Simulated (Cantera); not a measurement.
An adiabatic, constant-volume homogeneous reactor starts with C3H8 : O2 : N2 = 1 : 8.93 : 33.6 (molar parts), at 1050 K and 110000 Pa.

Detailed kinetics in Cantera: GRI-Mech 3.0 (53 species, 325 reactions). GRI-Mech 3.0 was tuned for natural gas; its chemistry of propane as a main component is partial and can be far from experiment.

x: mole fraction; the columns are a selection and need not sum to one.

```json
[
 {"t (s)": "2.00e-6", "T (K)": "1050", "P (bar)": "1.10", "x C3H8": "0.0230", "x O2": "0.205", "x CO": "<1e-12", "x C2H4": "5.78e-10", "x CH2CO": "<1e-12", "x H2O2": "<1e-12"},
 {"t (s)": "7.06e-6", "T (K)": "1050", "P (bar)": "1.10", "x C3H8": "0.0230", "x O2": "0.205", "x CO": "<1e-12", "x C2H4": "…", "x CH2CO": "<1e-12", "x H2O2": "4.42e-12"},
 {"t (s)": "2.49e-5", "T (K)": "1050", "P (bar)": "1.10", "x C3H8": "0.0230", "x O2": "0.205", "x CO": "<1e-12", "x C2H4": "…", "x CH2CO": "<1e-12", "x H2O2": "8.56e-11"},
 {"t (s)": "8.79e-5", "T (K)": "1050", "P (bar)": "1.10", "x C3H8": "0.0230", "x O2": "0.205", "x CO": "<1e-12", "x C2H4": "…", "x CH2CO": "<1e-12", "x H2O2": "1.23e-9"},
 {"t (s)": "0.000310", "T (K)": "1050", "P (bar)": "1.10", "x C3H8": "0.0230", "x O2": "0.205", "x CO": "5.77e-12", "x C2H4": "…", "x CH2CO": "<1e-12", "x H2O2": "1.52e-8"},
 {"t (s)": "0.00110", "T (K)": "1050", "P (bar)": "1.10", "x C3H8": "0.0230", "x O2": "0.205", "x CO": "5.05e-10", "x C2H4": "…", "x CH2CO": "1.87e-11", "x H2O2": "1.53e-7"},
 {"t (s)": "0.00387", "T (K)": "1050", "P (bar)": "1.10", "x C3H8": "0.0229", "x O2": "0.205", "x CO": "5.07e-8", "x C2H4": "…", "x CH2CO": "2.05e-9", "x H2O2": "6.25e-7"},
 {"t (s)": "0.0136", "T (K)": "1050", "P (bar)": "1.10", "x C3H8": "0.0228", "x O2": "0.205", "x CO": "1.24e-6", "x C2H4": "…", "x CH2CO": "5.37e-8", "x H2O2": "8.89e-7"},
 {"t (s)": "0.0482", "T (K)": "1051", "P (bar)": "1.10", "x C3H8": "0.0224", "x O2": "0.205", "x CO": "2.22e-5", "x C2H4": "…", "x CH2CO": "1.04e-6", "x H2O2": "1.56e-6"},
 {"t (s)": "0.170", "T (K)": "2455", "P (bar)": "2.65", "x C3H8": "<1e-12", "x O2": "0.0820", "x CO": "0.00394", "x C2H4": "<1e-12", "x CH2CO": "<1e-12", "x H2O2": "2.52e-7"},
 {"t (s)": "0.600", "T (K)": "2451", "P (bar)": "2.64", "x C3H8": "<1e-12", "x O2": "0.0811", "x CO": "0.00389", "x C2H4": "<1e-12", "x CH2CO": "<1e-12", "x H2O2": "2.49e-7"}
]
```

Task: Complete the blanks.

Result: 
- 7.06e-6, x C2H4: 4.52e-9
- 2.49e-5, x C2H4: 2.27e-8
- 8.79e-5, x C2H4: 9.23e-8
- 0.000310, x C2H4: 4.03e-7
- 0.00110, x C2H4: 2.60e-6
- 0.00387, x C2H4: 2.38e-5
- 0.0136, x C2H4: 0.000120
- 0.0482, x C2H4: 0.000540
